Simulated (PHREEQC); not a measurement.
A solution holds 9.7 mmol/kgw NaAsO2 and 0.26 mmol/kgw ZnSO4, at 25 °C. Closed to the air; pH follows from the charge balance.

Model: ion-association model, wateq4f.dat, run in PHREEQC.

Precipitation was switched off in this run.

Q: Order these Zn species by the share of Zn that they hold, largest first: ZnOH+, Zn(OH)3-, Zn(OH)2.

A: Zn(OH)2 (94 %), Zn(OH)3- (5.3 %), ZnOH+ (0.57 %)

The pH is 10.21 and the ionic strength 0.00995 mol/kgw. Examples of supersaturated solids here: Zn(OH)2-e, Zn(OH)2-a. Others may be too.
